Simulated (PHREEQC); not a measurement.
PHREEQC input (ion-association model, phreeqc.dat):

```
SOLUTION 1
  temp 25
  units mmol/kgw
  pH 7 charge
END
USE solution 1
INCREMENTAL_REACTIONS true
KINETICS 1
  Quartz
    -formula SiO2
    -m0 0.059
    -parms 1.3 1
  -steps 3000 1750 2790 4360 7000 11100 17500 27900 43600 70000 111000 175000 279000 436000 700000 1.11e+06
  -cvode true
EQUILIBRIUM_PHASES 1
  O2(g) -0.68 10
SELECTED_OUTPUT 1
  -reset false
  -pH true
  -pe true
  -ionic_strength true
  -water true
  -kinetic_reactants Quartz
  -totals Si
  -molalities H+ H4SiO4 OH- O2 H3SiO4- H2SiO4-2
  -saturation_indices Quartz
PRINT
  -reset false
END
```

Selected output (columns that matter, 12 of 16 rows; time (s) added in front):

```
time (s)	pH	mu	Si	m_H+	m_H4SiO4	si_Quartz	dk_Quartz
3000	6.9974	1.0064e-07	4.6758e-12	1.0064e-07	4.6689e-12	-7.3504	-4.6758e-12
4750	6.9974	1.0064e-07	7.4033e-12	1.0064e-07	7.3924e-12	-7.1508	-2.7275e-12
11900	6.9974	1.0064e-07	1.8547e-11	1.0064e-07	1.852e-11	-6.7519	-6.7954e-12
18900	6.9974	1.0064e-07	2.9457e-11	1.0064e-07	2.9414e-11	-6.551	-1.091e-11
30000	6.9974	1.0064e-07	4.6758e-11	1.0064e-07	4.6689e-11	-6.3504	-1.73e-11
75400	6.9974	1.0064e-07	1.1752e-10	1.0064e-07	1.1735e-10	-5.9501	-4.3485e-11
119000	6.9974	1.0064e-07	1.8547e-10	1.0064e-07	1.852e-10	-5.7519	-6.7954e-11
300000	6.9974	1.0064e-07	4.6757e-10	1.0064e-07	4.6689e-10	-5.3504	-1.73e-10
475000	6.9974	1.0064e-07	7.4033e-10	1.0064e-07	7.3924e-10	-5.1508	-2.7275e-10
754000	6.9974	1.0064e-07	1.1752e-09	1.0064e-07	1.1734e-09	-4.9501	-4.3484e-10
1.89e+06	6.9974	1.0064e-07	2.9457e-09	1.0065e-07	2.9414e-09	-4.551	-1.091e-09
3e+06	6.9974	1.0065e-07	4.6756e-09	1.0065e-07	4.6688e-09	-4.3504	-1.7299e-09
```
